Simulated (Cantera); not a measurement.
Input: 1 mol Si, a varied amount of H2O, 7.5 mol H2, at 4.90 Pa.

Equilibrium computed with Cantera from the NASA thermochemical tables; the gas is ideal and each condensed phase is pure. Candidate condensed phases: H2O, Si, SiO2; 18 gas species. Mutual solubility and eutectic melting of coexisting phases are not modelled. The tables hold silica as quartz up to 1696 K and as liquid above; real silica turns to tridymite and cristobalite and melts near 1996 K. Equilibrium is a limit: real reactors are often held back by kinetics, nucleation or transport.

Task: What condenses at these points (T in K, n(H2O) in mol): (2200, 0.13); (1200, 0.2); (1000, 0.2); (1600, 1.4); (1600, 0.13); (1700, 0.0071); (2000, 2.2)?

Result: 
```json
[
 {"T (K)": "2200", "n(H2O) in mol": "0.13", "condensed phases": "gas only", "Si condensed (%)": "0.0"},
 {"T (K)": "1200", "n(H2O) in mol": "0.2", "condensed phases": "Si + SiO2", "Si condensed (%)": "91.5"},
 {"T (K)": "1000", "n(H2O) in mol": "0.2", "condensed phases": "Si + SiO2", "Si condensed (%)": "100.0"},
 {"T (K)": "1600", "n(H2O) in mol": "1.4", "condensed phases": "SiO2", "Si condensed (%)": "33.4"},
 {"T (K)": "1600", "n(H2O) in mol": "0.13", "condensed phases": "Si", "Si condensed (%)": "85.4"},
 {"T (K)": "1700", "n(H2O) in mol": "0.0071", "condensed phases": "Si", "Si condensed (%)": "88.4"},
 {"T (K)": "2000", "n(H2O) in mol": "2.2", "condensed phases": "gas only", "Si condensed (%)": "0.0"}
]
```
